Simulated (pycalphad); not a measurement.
**Phase fields of Cu-Mg as a text map**

Source of the numbers: pycalphad with the COST 507 light-alloy database (1999); pressure 1 atm. No gas phase is included, though pure Mg would boil below 1600 K. The data set is of 1999 and partly superseded. Kinetics are ignored, which matters at the lower temperatures.

Columns run from 0.2 at.% Mg, then 2 to 98 at.% in steps of 2, to 99.8 at.%; rows are temperatures in K.

```
 1392 aaaaaaaaaaaaaaaaaaaaaaaaaaaaaaaaaaaaaaaaaaaaaaaaaaa
 1350 baaaaaaaaaaaaaaaaaaaaaaaaaaaaaaaaaaaaaaaaaaaaaaaaaa
 1308 cbaaaaaaaaaaaaaaaaaaaaaaaaaaaaaaaaaaaaaaaaaaaaaaaaa
 1267 cbbbaaaaaaaaaaaaaaaaaaaaaaaaaaaaaaaaaaaaaaaaaaaaaaa
 1225 cbbbbaaaaaaaaaaaaaaaaaaaaaaaaaaaaaaaaaaaaaaaaaaaaaa
 1183 ccbbbbaaaaaaaaaaaaaaaaaaaaaaaaaaaaaaaaaaaaaaaaaaaaa
 1142 ccbbbbbaaaaaaaaaaaaaaaaaaaaaaaaaaaaaaaaaaaaaaaaaaaa
 1100 ccbbbbbbaaaaaaaaaaaaaaaaaaaaaaaaaaaaaaaaaaaaaaaaaaa
 1058 cccbbbbbbaaaaaddddddaaaaaaaaaaaaaaaaaaaaaaaaaaaaaaa
 1017 ccccbbbbbbbaddddeedddddaaaaaaaaaaaaaaaaaaaaaaaaaaaa
  975 ccccffffffffffffeedddddddaaaaaaaaaaaaaaaaaaaaaaaaaa
  933 ccccffffffffffffeedddddddddaaaaaaaaaaaaaaaaaaaaaaaa
  892 cccfffffffffffffeeddddddddddaaaaaaaaaaaaaaaaaaaaagg
  850 cccfffffffffffffeedddddddddddaaaaaaaaaaaaaaaaaggggg
  808 cccffffffffffffffehhhhhhhhhhhhhhhhiiiiiaaaaaggggggg
  767 cccffffffffffffffehhhhhhhhhhhhhhhhiiiiiiiiagggggggg
  725 ccfffffffffffffffehhhhhhhhhhhhhhhhjjjjjjjjjjjjjjjjj
  683 ccfffffffffffffffehhhhhhhhhhhhhhhhjjjjjjjjjjjjjjjjj
  642 ccfffffffffffffffehhhhhhhhhhhhhhhhjjjjjjjjjjjjjjjjj
  600 ccfffffffffffffffhhhhhhhhhhhhhhhhhjjjjjjjjjjjjjjjjj
  558 cffffffffffffffffhhhhhhhhhhhhhhhhhjjjjjjjjjjjjjjjjj
  517 cffffffffffffffffhhhhhhhhhhhhhhhhhjjjjjjjjjjjjjjjjj
  475 cffffffffffffffffhhhhhhhhhhhhhhhhhjjjjjjjjjjjjjjjjj
  433 cffffffffffffffffhhhhhhhhhhhhhhhhhjjjjjjjjjjjjjjjjj
  392 cffffffffffffffffhhhhhhhhhhhhhhhhhjjjjjjjjjjjjjjjjj
  350 cffffffffffffffffhhhhhhhhhhhhhhhhhjjjjjjjjjjjjjjjjj
```

Key: a = LIQUID; b = FCC_A1 + LIQUID; c = FCC_A1; d = LAVES_C15 + LIQUID; e = LAVES_C15; f = FCC_A1 + LAVES_C15; g = HCP_A3 + LIQUID; h = CUMG2 + LAVES_C15; i = CUMG2 + LIQUID; j = CUMG2 + HCP_A3.

Database names, with the compositions (at.%) that they take in these runs: LAVES_C15: Cu 64-69 Mg 31-36; CUMG2: Mg 67 Cu 33. FCC_A1 is fcc; HCP_A3 is hcp.
